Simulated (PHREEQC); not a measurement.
Polishing slurry liquid (model solution)

A solution holds 0.043 mol/kgw H2SO4, 0.027 mol/kgw Fe(NO3)3 and 0.091 mol/kgw CuSO4, at 15 °C. Closed to the air; pH follows from the charge balance.

The numbers come from PHREEQC with the ion-association model, phreeqc.dat.

**Question.** Give the saturation index SI = log(IAP/K) of Hematite (Fe2O3), Goethite (FeOOH), before anything precipitates. Which could form?

**Answer.** Hematite +4.28; Goethite +1.16. Supersaturated: Hematite, Goethite. (pH 1.45.)

A positive SI says that a solid can form, not how fast.
